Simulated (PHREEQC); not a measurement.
PHREEQC input (ion-association model, wateq4f.dat):

```
SOLUTION 1
  temp 25
  units mol/kgw
  pH 7 charge
  F 0.39
  Na 0.27
  S(6) 0.32
END
```

Output (species under 1e-12 mol/kgw left out):

```
Initial solution 1.

-----------------------------Solution composition------------------------------

	Elements           Molality       Moles

	F                 3.900e-01   3.900e-01
	Na                2.700e-01   2.700e-01
	S(6)              3.200e-01   3.200e-01

----------------------------Description of solution----------------------------

                                       pH  =   0.963      Charge balance
                                       pe  =   4.000
                        Activity of water  =   0.983
                 Ionic strength (mol/kgw)  =   4.623e-01
                       Mass of water (kg)  =   1.000e+00
                 Total alkalinity (eq/kg)  =  -7.600e-01
                       Temperature (°C)  =  25.00
                  Electrical balance (eq)  =   9.478e-13
 Percent error, 100*(Cat-|An|)/(Cat+|An|)  =   0.00
                               Iterations  =   9
                                  Total H  = 1.117724e+02
                                  Total O  = 5.678622e+01

----------------------------Distribution of species----------------------------

                                               Log       Log       Log    mole V
   Species          Molality    Activity  Molality  Activity     Gamma  cm³/mol

   H+              1.419e-01   1.089e-01    -0.848    -0.963    -0.115      0.00
   H2O             5.551e+01   9.830e-01     1.744    -0.007     0.000     18.07
F             3.900e-01
   HF              1.854e-01   2.063e-01    -0.732    -0.686     0.046     (0)
   H2F2            9.967e-02   1.109e-01    -1.001    -0.955     0.046     (0)
   F-              1.978e-03   1.263e-03    -2.704    -2.898    -0.195     (0)
   HF2-            1.565e-03   9.999e-04    -2.805    -3.000    -0.195     (0)
   NaF             1.166e-04   1.297e-04    -3.933    -3.887     0.046     (0)
Na            2.700e-01
   Na+             2.510e-01   1.783e-01    -0.600    -0.749    -0.148     (0)
   NaSO4-          1.887e-02   1.314e-02    -1.724    -1.881    -0.157     (0)
   NaF             1.166e-04   1.297e-04    -3.933    -3.887     0.046     (0)
S(6)          3.200e-01
   HSO4-           2.317e-01   1.556e-01    -0.635    -0.808    -0.173     (0)
   SO4-2           6.938e-02   1.470e-02    -1.159    -1.833    -0.674     (0)
   NaSO4-          1.887e-02   1.314e-02    -1.724    -1.881    -0.157     (0)

------------------------------Saturation indices-------------------------------

  Phase               SI** log IAP   log K(298 K,   1 atm)

  H2(g)            -9.93    -13.08   -3.15  H2
  H2O(g)           -1.52     -0.01    1.51  H2O
  Mirabilite       -2.29     -3.40   -1.11  Na2SO4:10H2O
  O2(g)           -63.35    -66.24   -2.89  O2
  Thenardite       -3.15     -3.33   -0.18  Na2SO4

**For a gas, SI = log10(fugacity). Fugacity = pressure * phi / 1 atm.
  For ideal gases, phi = 1.
```

This is a speciation only: nothing precipitates in the calculation. wateq4f.dat counts part of the HF as a dimer, H2F2, which phreeqc.dat doesn't know; its constant is uncertain. Rows of some solids may be left out of the saturation table. The pe isn't typed and stays at its default of 4, so the indices of metals, sulfur and redox gases mean little.
